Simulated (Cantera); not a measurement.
# Dilute partial oxidation

A perfectly stirred reactor is fed with CH₃OH : O₂ : N₂ = 0.048 : 0.049 : 1 (molar parts), equivalence ratio 1.5, at 1.00 bar; it is held at 1000 K, and followed from long to short residence time.

Detailed kinetics in Cantera: GRI-Mech 3.0 (53 species, 325 reactions). GRI-Mech 3.0 was tuned for natural gas; its chemistry of methanol as a main component is partial and can be far from experiment. The temperature is held fixed by assumption; the heat of reaction is taken as removed at once.

```tsv
τ (s)	x CH₃OH	x O₂	x HCN	x O	x CH₂CO	x H₂O₂
4.5	0.000678	0.00324	<1e-12	5.60e-9	5.17e-9	1.88e-5
1.8	0.00133	0.00500	<1e-12	7.28e-9	7.66e-9	5.97e-5
0.73	0.00251	0.00745	<1e-12	8.31e-9	1.12e-8	0.000172
0.29	0.00477	0.0110	<1e-12	8.14e-9	1.55e-8	0.000470
0.12	0.00901	0.0159	<1e-12	6.66e-9	1.68e-8	0.00112
0.047	0.0187	0.0251	<1e-12	3.98e-9	8.41e-9	0.00218
0.019	0.0438	0.0447	<1e-12	<1e-12	<1e-12	3.48e-10
0.0076	0.0438	0.0447	<1e-12	<1e-12	<1e-12	3.75e-11
0.0030	0.0438	0.0447	<1e-12	<1e-12	<1e-12	3.12e-12
0.0012	0.0438	0.0447	<1e-12	<1e-12	<1e-12	<1e-12
```
x: mole fraction; the columns are a selection and need not sum to one.
